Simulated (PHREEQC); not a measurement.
Synthetic water in mmol/kgw, 25 °C, pH 6.73, pe 3: Na 0.0179; K 0.000463; Ca 0.0112; Mg 0.000158; Cl 0.0168; S(6) 0.00688; Alkalinity (meq/kgw) 0.0123; Zn 0.000115; Li 0.000991; Ba 0.00108; B 0.000601.

Valence states are taken as typed.

Equilibrium calculation in PHREEQC: ion-association model, wateq4f.dat.

```json
[
 {"quantity": "HCO3- (mol/kgw)", "before": "1.24e-5", "after": "1.14e-5"},
 {"quantity": "CO2 (mol/kgw)", "before": "5.15e-6", "after": "4.41e-6"},
 {"quantity": "CaSO4 (mol/kgw)", "before": "1.42e-8", "after": "2.10e-8"},
 {"quantity": "BaSO4 (mol/kgw)", "before": "3.44e-9", "after": "3.41e-9"},
 {"quantity": "CO3-2 (mol/kgw)", "before": "3.22e-9", "after": "4.73e-9"},
 {"quantity": "H2BO3- (mol/kgw)", "before": "1.87e-9", "after": "4.07e-9"},
 {"quantity": "SI of Barite (BaSO4)", "before": "-1.19", "after": "-1.62"},
 {"quantity": "SI of Zincite(c) (ZnO)", "before": "-4.64", "after": "-2.40"}
]
```

Problem. Which change was made?
A) all concentrations times 2 at the same typed pH
B) pH from 6.73 to 6.43 at the same alkalinity
C) pH from 6.73 to 7.03 at the same alkalinity
D) temperature from 25 to 75 °C at the same typed pH
E) Na from 0.0179 to 0.0537 mmol/kgw

Solution. D, temperature from 25 to 75 °C at the same typed pH

This is a speciation only: nothing precipitates in the calculation. Constants without temperature data keep their 25 °C values here.
